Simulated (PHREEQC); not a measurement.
PHREEQC input (ion-association model, phreeqc.dat):

```
SOLUTION 1
  temp 25
  units mmol/kgw
  pH 7 charge
  B 2.8
  S(6) 0.44
  Na 0.88
  Cl 2.3
  Li 2.3
END
```

Output (species under 1e-10 mol/kgw left out):

```
Initial solution 1.

-----------------------------Solution composition------------------------------

	Elements           Molality       Moles

	B                 2.800e-03   2.800e-03
	Cl                2.300e-03   2.300e-03
	Li                2.300e-03   2.300e-03
	Na                8.800e-04   8.800e-04
	S(6)              4.400e-04   4.400e-04

----------------------------Description of solution----------------------------

                                       pH  =   5.901      Charge balance
                                       pe  =   4.000
    Specific Conductance (µS/cm,  25°C)  = 358
                        Density (g/cm³)  =   0.99722
                               Volume (L)  =   1.00312
                        Activity of water  =   1.000
                 Ionic strength (mol/kgw)  =   3.612e-03
                       Mass of water (kg)  =   1.000e+00
                 Total alkalinity (eq/kg)  =  -5.127e-15
                       Temperature (°C)  =  25.00
                  Electrical balance (eq)  =   5.811e-15
 Percent error, 100*(Cat-|An|)/(Cat+|An|)  =   0.00
                               Iterations  =   5
                                  Total H  = 1.110208e+02
                                  Total O  = 5.551638e+01

----------------------------Distribution of species----------------------------

                                               Log       Log       Log    mole V
   Species          Molality    Activity  Molality  Activity     Gamma  cm³/mol

   H+              1.334e-06   1.256e-06    -5.875    -5.901    -0.026      0.00
   OH-             8.604e-09   8.054e-09    -8.065    -8.094    -0.029     -4.08
   H2O             5.551e+01   9.999e-01     1.744    -0.000     0.000     18.07
B             2.800e-03
   H3BO3           2.799e-03   2.801e-03    -2.553    -2.553     0.000     39.23
   H2BO3-          1.369e-06   1.283e-06    -5.863    -5.892    -0.028     (0)
Cl            2.300e-03
   Cl-             2.300e-03   2.154e-03    -2.638    -2.667    -0.029     18.10
Li            2.300e-03
   Li+             2.297e-03   2.156e-03    -2.639    -2.666    -0.027     -1.38
   LiSO4-          3.376e-06   3.166e-06    -5.472    -5.499    -0.028     (0)
Na            8.800e-04
   Na+             8.785e-04   8.235e-04    -3.056    -3.084    -0.028     -1.44
   NaSO4-          1.480e-06   1.388e-06    -5.830    -5.857    -0.028     13.98
S(6)          4.400e-04
   SO4-2           4.351e-04   3.364e-04    -3.361    -3.473    -0.112     14.62
   LiSO4-          3.376e-06   3.166e-06    -5.472    -5.499    -0.028     (0)
   NaSO4-          1.480e-06   1.388e-06    -5.830    -5.857    -0.028     13.98
   HSO4-           4.387e-08   4.109e-08    -7.358    -7.386    -0.028     40.30

------------------------------Saturation indices-------------------------------

  Phase               SI** log IAP   log K(298 K,   1 atm)

  H2(g)           -19.85    -22.95   -3.10  H2
  H2O(g)           -1.50     -0.00    1.50  H2O
  Halite           -7.32     -5.75    1.57  NaCl
  O2(g)           -43.58    -46.48   -2.89  O2

**For a gas, SI = log10(fugacity). Fugacity = pressure * phi / 1 atm.
  For ideal gases, phi = 1.
```

This is a speciation only: nothing precipitates in the calculation. Complexes and solids missing from the database can't appear. Rows of some solids may be left out of the saturation table. The pe isn't typed and stays at its default of 4, so the indices of metals, sulfur and redox gases mean little.
